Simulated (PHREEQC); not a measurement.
Model water analysis in mg/L, 20 °C, pH 5.79, pe 8.9:

```
constituent          mg/L
------------------  -----
Na                    233
K                    78.4
Ca                   27.6
Mg                   2.29
Cl                    403
S(6) as SO4            30
Alkalinity as HCO3    113
B                   0.211
Li                  0.927
Pb                  0.565
Br                  0.605
```

Cl is adjusted to close the charge balance.
Valence states are taken as typed.

All values are PHREEQC results (ion-association model, phreeqc.dat), not measurements.

Question: Give the saturation index SI = log(IAP/K) of Anglesite (PbSO4), Halite (NaCl), before anything precipitates. Which could form?

Answer: Anglesite -2.13; Halite -5.61. All of them are undersaturated. (pH 5.79.)
